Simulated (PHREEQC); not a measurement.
Part of a PHREEQC output (ion-association model, wateq4f.dat) (species under 1e-09 mol/kgw left out):

```
Initial solution 1.

-----------------------------Solution composition------------------------------

	Elements           Molality       Moles

	K                 1.480e-03   1.480e-03
	S(6)              1.001e+00   1.001e+00

----------------------------Description of solution----------------------------

                                       pH  =   0.106      Charge balance
                                       pe  =   4.000
                        Activity of water  =   0.965
                 Ionic strength (mol/kgw)  =   1.115e+00
                       Mass of water (kg)  =   1.000e+00
                 Total alkalinity (eq/kg)  =  -2.000e+00
                       Temperature (°C)  =  20.00
                  Electrical balance (eq)  =  -3.380e-10
 Percent error, 100*(Cat-|An|)/(Cat+|An|)  =  -0.00
                               Iterations  =  13
                                  Total H  = 1.130124e+02
                                  Total O  = 5.950918e+01

----------------------------Distribution of species----------------------------

                                               Log       Log       Log    mole V
   Species          Molality    Activity  Molality  Activity     Gamma  cm³/mol

   H+              1.057e+00   7.836e-01     0.024    -0.106    -0.130      0.00
   H2O             5.551e+01   9.650e-01     1.744    -0.015     0.000     18.05
K             1.480e-03
   K+              1.409e-03   8.399e-04    -2.851    -3.076    -0.225     (0)
   KSO4-           7.063e-05   4.601e-05    -4.151    -4.337    -0.186     (0)
S(6)          1.001e+00
   HSO4-           9.435e-01   5.833e-01    -0.025    -0.234    -0.209     (0)
   SO4-2           5.721e-02   8.519e-03    -1.243    -2.070    -0.827     (0)
   KSO4-           7.063e-05   4.601e-05    -4.151    -4.337    -0.186     (0)

------------------------------Saturation indices-------------------------------

  Phase               SI** log IAP   log K(293 K,   1 atm)

  H2(g)            -8.21    -11.34   -3.13  H2
  H2O(g)           -1.66     -0.02    1.64  H2O
  O2(g)           -68.52    -71.37   -2.85  O2

**For a gas, SI = log10(fugacity). Fugacity = pressure * phi / 1 atm.
  For ideal gases, phi = 1.
```

Problem. What share of the S does its main species hold, and what mean charge does dissolved S carry?

Solution. HSO4- holds 94 % of the S; over all its species the charge per S is -1.06.

This is a speciation only: nothing precipitates in the calculation. Ionic strength above about 0.7 mol/kgw puts this run outside the model's range. Species that the database lacks are ignored. Rows of some solids may be left out of the saturation table. The pe isn't typed and stays at its default of 4, so the indices of metals, sulfur and redox gases mean little.
